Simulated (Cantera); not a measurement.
Source: NASA polynomial tables (part measured, part estimated), evaluated in Cantera. Values are per mole of reaction as written; species without (g) are pure solids or liquids, kept so even where they would boil at 1 bar.

Problem. Between 598 and 998 K, where is each reaction favourable under standard conditions?
- Ca(OH)₂ + Ca ⇌ 2 H(g) + 2 CaO
- 3 Ca(OH)₂ ⇌ 3 Ca + 6 H(g) + 2 O₃(g)

Solution. 
- Ca(OH)₂ + Ca ⇌ 2 H(g) + 2 CaO: ΔG° is 43 kJ at 598 K and -31 kJ at 998 K; it changes sign between 798 and 848 K. ΔH° is 154 kJ and ΔS° 186 J/K at 998 K.
- 3 Ca(OH)₂ ⇌ 3 Ca + 6 H(g) + 2 O₃(g): ΔG° is 3925 kJ at 598 K and 3508 kJ at 998 K; it stays positive (K < 1). ΔH° is 4546 kJ and ΔS° 1041 J/K at 998 K.
